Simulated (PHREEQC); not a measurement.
PHREEQC input (ion-association model, phreeqc.dat):

```
SOLUTION 1
  temp 60
  units mol/kgw
  pH 7 charge
  S(6) 0.216038
  Cu(2) 0.016
  Na 7.6e-05
END
```

Output (species under 1e-08 mol/kgw left out):

```
Initial solution 1.

-----------------------------Solution composition------------------------------

	Elements           Molality       Moles

	Cu(2)             1.600e-02   1.600e-02
	Na                7.600e-05   7.600e-05
	S(6)              2.160e-01   2.160e-01

----------------------------Description of solution----------------------------

                                       pH  =   0.801      Charge balance
                                       pe  =   4.000
    Specific Conductance (µS/cm,  60°C)  = 121275
                        Density (g/cm³)  =   0.99688
                               Volume (L)  =   1.02537
                        Activity of water  =   0.993
                 Ionic strength (mol/kgw)  =   2.573e-01
                       Mass of water (kg)  =   1.000e+00
                 Total alkalinity (eq/kg)  =  -4.000e-01
                       Temperature (°C)  =  60.00
                  Electrical balance (eq)  =   3.016e-12
 Percent error, 100*(Cat-|An|)/(Cat+|An|)  =   0.00
                               Iterations  =  10
                                  Total H  = 1.114124e+02
                                  Total O  = 5.637037e+01

----------------------------Distribution of species----------------------------

                                               Log       Log       Log    mole V
   Species          Molality    Activity  Molality  Activity     Gamma  cm³/mol

   H+              2.033e-01   1.580e-01    -0.692    -0.801    -0.110      0.00
   H2O             5.551e+01   9.927e-01     1.744    -0.003     0.000     18.32
Cu(2)         1.600e-02
   Cu+2            1.265e-02   3.574e-03    -1.898    -2.447    -0.549    -26.17
   CuSO4           3.352e-03   3.557e-03    -2.475    -2.449     0.026     15.99
Na            7.600e-05
   Na+             7.421e-05   5.345e-05    -4.130    -4.272    -0.143      0.27
   NaSO4-          1.789e-06   1.283e-06    -5.747    -5.892    -0.145     16.36
S(6)          2.160e-01
   HSO4-           1.967e-01   1.420e-01    -0.706    -0.848    -0.142     41.96
   SO4-2           1.598e-02   3.926e-03    -1.796    -2.406    -0.610     18.50
   CuSO4           3.352e-03   3.557e-03    -2.475    -2.449     0.026     15.99
   NaSO4-          1.789e-06   1.283e-06    -5.747    -5.892    -0.145     16.36

------------------------------Saturation indices-------------------------------

  Phase               SI** log IAP   log K(333 K,   1 atm)

  H2(g)            -9.75    -12.89   -3.14  H2
  H2O(g)           -0.71     -0.00    0.71  H2O
  O2(g)           -53.44    -56.50   -3.06  O2

**For a gas, SI = log10(fugacity). Fugacity = pressure * phi / 1 atm.
  For ideal gases, phi = 1.
```

No solid was allowed to form. Species that the database lacks are ignored. Constants without temperature data keep their 25 °C values here. Rows of some solids may be left out of the saturation table. The pe isn't typed and stays at its default of 4, so the indices of metals, sulfur and redox gases mean little. Solids whose constants lack an enthalpy keep their 25 °C log K in the table.
